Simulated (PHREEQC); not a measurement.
PHREEQC input (ion-association model, wateq4f.dat):

```
SOLUTION 1
  temp 25
  units mmol/kgw
  pH 7 charge
  F 51
  N(-3) 23.2
  Si 1.1
END
```

Output (species under 1e-10 mol/kgw left out):

```
Initial solution 1.

-----------------------------Solution composition------------------------------

	Elements           Molality       Moles

	F                 5.100e-02   5.100e-02
	N(-3)             2.320e-02   2.320e-02
	Si                1.100e-03   1.100e-03

----------------------------Description of solution----------------------------

                                       pH  =   3.131      Charge balance
                                       pe  =   4.000
                        Activity of water  =   0.999
                 Ionic strength (mol/kgw)  =   2.514e-02
                       Mass of water (kg)  =   1.000e+00
                 Total alkalinity (eq/kg)  =  -2.780e-02
                       Temperature (°C)  =  25.00
                  Electrical balance (eq)  =  -4.608e-14
 Percent error, 100*(Cat-|An|)/(Cat+|An|)  =  -0.00
                               Iterations  =  12
                                  Total H  = 1.111286e+02
                                  Total O  = 5.550622e+01

----------------------------Distribution of species----------------------------

                                               Log       Log       Log    mole V
   Species          Molality    Activity  Molality  Activity     Gamma  cm³/mol

   H+              8.387e-04   7.388e-04    -3.076    -3.131    -0.055      0.00
   H2O             5.551e+01   9.989e-01     1.744    -0.000     0.000     18.07
F             5.100e-02
   F-              2.034e-02   1.737e-02    -1.692    -1.760    -0.068     (0)
   HF              1.914e-02   1.925e-02    -1.718    -1.716     0.003     (0)
   HF2-            1.502e-03   1.283e-03    -2.823    -2.892    -0.068     (0)
   SiF6-2          1.100e-03   6.092e-04    -2.959    -3.215    -0.257     (0)
   H2F2            9.601e-04   9.657e-04    -3.018    -3.015     0.003     (0)
N(-3)         2.320e-02
   NH4+            2.320e-02   1.993e-02    -1.635    -1.700    -0.066     (0)
   NH3             1.537e-08   1.537e-08    -7.813    -7.813     0.000     (0)
Si            1.100e-03
   SiF6-2          1.100e-03   6.092e-04    -2.959    -3.215    -0.257     (0)

------------------------------Saturation indices-------------------------------

  Phase               SI** log IAP   log K(298 K,   1 atm)

  Chalcedony       -6.76    -10.31   -3.55  SiO2
  Cristobalite     -6.72    -10.31   -3.59  SiO2
  H2(g)           -14.26    -17.41   -3.15  H2
  H2O(g)           -1.51     -0.00    1.51  H2O
  NH3(g)           -9.58     -7.81    1.77  NH3
  O2(g)           -54.66    -57.56   -2.89  O2
  Quartz           -6.33    -10.31   -3.98  SiO2
  Silicagel        -7.29    -10.31   -3.02  SiO2
  SiO2(a)          -7.60    -10.31   -2.71  SiO2

**For a gas, SI = log10(fugacity). Fugacity = pressure * phi / 1 atm.
  For ideal gases, phi = 1.
```

This is a speciation only: nothing precipitates in the calculation. Species that the database lacks are ignored. SiF6-2 is the database's only silicon fluoride. Rows of some solids may be left out of the saturation table. The pe isn't typed and stays at its default of 4, so the indices of metals, sulfur and redox gases mean little.
